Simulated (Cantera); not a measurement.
Cantera run:

```python
import numpy as np
import cantera as ct

gas_names = """
    N NO NO2 NO3 N2 N2O O O2 O3 Si SiN SiO SiO2 Si2 Si2N Si3
""".split()
cond_names = """
    Si(cr) Si(L) SiO2(Lqz) SiO2(hqz) SiO2(L) Si2N2O(s) Si3N4(a)
""".split()


# ... load() reads the species with a 1 bar reference pressure and builds the phases ...
atoms = {
    'Si': {'Si': 1},
    'O2': {'O': 2},
    'N2': {'N': 2},
}
top_T = {'Si2N2O(s)': 2100, 'Si3N4(a)': 2400}  # K; cautious upper limits of use, not melting points


# ... equilibrate(T, P, feed) seeds the gas with the atoms and calls Mixture.equilibrate('TP', solver="vcs", rtol=1e-11, max_steps=5000) ...
results = []
P = 1.2  # Pa
for T in [1325, 1375, 1425, 1475, 1525, 1575, 1625, 1675, 1725]:
    for m in [0.025, 0.035, 0.05, 0.071, 0.1, 0.14, 0.2, 0.29, 0.41, 0.59, 0.83, 1.2]:
        feed = {'Si': 1, 'O2': m, 'N2': 260}  # mol
        mix = equilibrate(T, P, feed)
        results.append((T, P, feed, dict(zip(mix.species_names, mix.species_moles))))

for T, P, feed, n in results:
    print(f"{T:7g} {feed['O2']:10.4g}  " + (" + ".join(c for c in cond_names if n.get(c, 0) > 1e-12) or "gas only"))
```

It prints:

```
   1325      0.025  Si3N4(a)
   1325      0.035  Si2N2O(s) + Si3N4(a)
   1325       0.05  Si2N2O(s) + Si3N4(a)
   1325      0.071  Si2N2O(s) + Si3N4(a)
   1325        0.1  Si2N2O(s) + Si3N4(a)
   1325       0.14  Si2N2O(s) + Si3N4(a)
   1325        0.2  Si2N2O(s) + Si3N4(a)
   1325       0.29  Si2N2O(s)
   1325       0.41  Si2N2O(s)
   1325       0.59  SiO2(hqz)
   1325       0.83  SiO2(hqz)
   1325        1.2  SiO2(hqz)
   1375      0.025  Si3N4(a)
   1375      0.035  Si3N4(a)
   1375       0.05  Si3N4(a)
   1375      0.071  Si3N4(a)
   1375        0.1  Si3N4(a)
   1375       0.14  Si3N4(a)
   1375        0.2  Si3N4(a)
   1375       0.29  Si2N2O(s) + Si3N4(a)
   1375       0.41  Si2N2O(s)
   1375       0.59  SiO2(hqz)
   1375       0.83  SiO2(hqz)
   1375        1.2  SiO2(hqz)
   1425      0.025  Si3N4(a)
   1425      0.035  Si3N4(a)
   1425       0.05  Si3N4(a)
   1425      0.071  Si3N4(a)
   1425        0.1  Si3N4(a)
   1425       0.14  Si3N4(a)
   1425        0.2  Si3N4(a)
   1425       0.29  Si3N4(a)
   1425       0.41  Si3N4(a)
   1425       0.59  SiO2(hqz)
   1425       0.83  SiO2(hqz)
   1425        1.2  SiO2(hqz)
   1475      0.025  Si(cr)
   1475      0.035  Si(cr)
   1475       0.05  Si(cr)
   1475      0.071  Si(cr)
   1475        0.1  Si(cr)
   1475       0.14  Si(cr)
   1475        0.2  Si(cr)
   1475       0.29  Si(cr)
   1475       0.41  Si(cr)
   1475       0.59  SiO2(hqz)
   1475       0.83  SiO2(hqz)
   1475        1.2  SiO2(hqz)
   1525      0.025  Si(cr)
   1525      0.035  Si(cr)
   1525       0.05  Si(cr)
   1525      0.071  Si(cr)
   1525        0.1  Si(cr)
   1525       0.14  Si(cr)
   1525        0.2  Si(cr)
   1525       0.29  Si(cr)
   1525       0.41  gas only
   1525       0.59  SiO2(hqz)
   1525       0.83  SiO2(hqz)
   1525        1.2  SiO2(hqz)
   1575      0.025  gas only
   1575      0.035  gas only
   1575       0.05  gas only
   1575      0.071  gas only
   1575        0.1  gas only
   1575       0.14  gas only
   1575        0.2  gas only
   1575       0.29  gas only
   1575       0.41  gas only
   1575       0.59  SiO2(hqz)
   1575       0.83  SiO2(hqz)
   1575        1.2  SiO2(hqz)
   1625      0.025  gas only
   1625      0.035  gas only
   1625       0.05  gas only
   1625      0.071  gas only
   1625        0.1  gas only
   1625       0.14  gas only
   1625        0.2  gas only
   1625       0.29  gas only
   1625       0.41  gas only
   1625       0.59  SiO2(hqz)
   1625       0.83  SiO2(hqz)
   1625        1.2  SiO2(hqz)
   1675      0.025  gas only
   1675      0.035  gas only
   1675       0.05  gas only
   1675      0.071  gas only
   1675        0.1  gas only
   1675       0.14  gas only
   1675        0.2  gas only
   1675       0.29  gas only
   1675       0.41  gas only
   1675       0.59  gas only
   1675       0.83  SiO2(hqz)
   1675        1.2  SiO2(hqz)
   1725      0.025  gas only
   1725      0.035  gas only
   1725       0.05  gas only
   1725      0.071  gas only
   1725        0.1  gas only
   1725       0.14  gas only
   1725        0.2  gas only
   1725       0.29  gas only
   1725       0.41  gas only
   1725       0.59  gas only
   1725       0.83  gas only
   1725        1.2  gas only
```

Equilibrium computed with Cantera from the NASA thermochemical tables; the gas is ideal and each condensed phase is pure. N2 is the only nitrogen source here; it is nearly inert below about 1500 K, so the nitride shown seldom forms there in practice. Mutual solubility and eutectic melting of coexisting phases are not modelled. The tables hold silica as quartz up to 1696 K and as liquid above; real silica turns to tridymite and cristobalite and melts near 1996 K.
